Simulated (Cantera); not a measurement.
Premixed flame

A freely propagating, adiabatic, planar premixed flame of 8.56 % CH4, 0.522 % H2, 19.1 % O2, 71.8 % N2, equivalence ratio 0.91, unburnt at 500 K and 1.50 bar; mixture-averaged transport, grid criteria slope 0.08 and curve 0.16, no radiation.

Model: GRI-Mech 3.0 (53 species, 325 reactions), integrated in Cantera. Burning velocities carry a grid error of a few per cent, more on coarse grids.

```tsv
z (mm)	T (K)	u (m/s)	x CH4	x H2	x O2	x CH2CO	x H2O2	x CO
-0.805	500	0.783	0.0856	0.00568	0.191	<1e-8	1.32e-8	2.39e-6
-0.537	502	0.786	0.0854	0.00655	0.191	<1e-8	1.59e-7	2.91e-5
-0.403	509	0.799	0.0848	0.00768	0.190	5.55e-8	8.82e-7	0.000164
-0.268	563	0.886	0.0813	0.0100	0.186	9.07e-7	6.26e-6	0.00135
-0.134	930	1.48	0.0590	0.0140	0.156	2.08e-5	2.40e-5	0.0120
-0.0671	1334	2.14	0.0332	0.0161	0.117	7.35e-5	1.55e-5	0.0268
0	1725	2.78	0.00791	0.0156	0.0708	9.01e-5	1.57e-6	0.0414
0.0671	1889	3.05	0.000520	0.0114	0.0443	1.41e-5	5.39e-7	0.0386
0.134	1945	3.12	1.75e-5	0.00931	0.0354	6.11e-7	4.40e-7	0.0299
0.268	2012	3.21	4.84e-8	0.00840	0.0303	<1e-8	3.51e-7	0.0211
0.537	2092	3.32	<1e-8	0.00698	0.0268	<1e-8	2.57e-7	0.0158
1.07	2168	3.43	<1e-8	0.00500	0.0239	<1e-8	1.86e-7	0.0119
2.15	2227	3.51	<1e-8	0.00329	0.0215	<1e-8	1.43e-7	0.00828
```
x: mole fraction of selected species; z is measured from the peak of heat release.

```json
{
  "laminar_burning_velocity": "78.2 cm/s",
  "thermal_thickness": "0.268 mm",
  "peak x(CH2CO)": "0.000103",
  "peak x(H2O2)": "2.45e-5",
  "peak x(CO)": "0.0425",
  "grid_points": "145"
}
```
